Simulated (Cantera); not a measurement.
Source: NASA polynomial tables (part measured, part estimated), evaluated in Cantera. Values are per mole of reaction as written; species without (g) are pure solids or liquids, kept so even where they would boil at 1 bar. NbO: taken at fixed stoichiometry.

NbO + NO(g) ⇌ NbO₂ + N(g), with ΔH° = 6.1 kJ and ΔS° = -48.9 J/K at 300 K.

How far is the shortcut ΔG° ≈ ΔH°(300 K) − T·ΔS°(300 K) from the full temperature-dependent value at 1123, 1223, 1323, 1423, 1523, 1623, 1723, 1823, 1923, 2023 K?


```tsv
T (K)	shortcut (kJ)	full (kJ)	difference (kJ)	difference in log10 K
1123	61.1	52.7	8.4	-0.39
1223	66.0	55.2	10.8	-0.46
1323	70.9	57.6	13.3	-0.53
1423	75.8	59.8	16.0	-0.59
1523	80.7	62.0	18.7	-0.64
1623	85.6	64.1	21.5	-0.69
1723	90.4	66.1	24.4	-0.74
1823	95.3	68.0	27.3	-0.78
1923	100.2	70.0	30.3	-0.82
2023	105.1	71.8	33.3	-0.86
```
The shortcut ignores the heat-capacity change of the reaction.
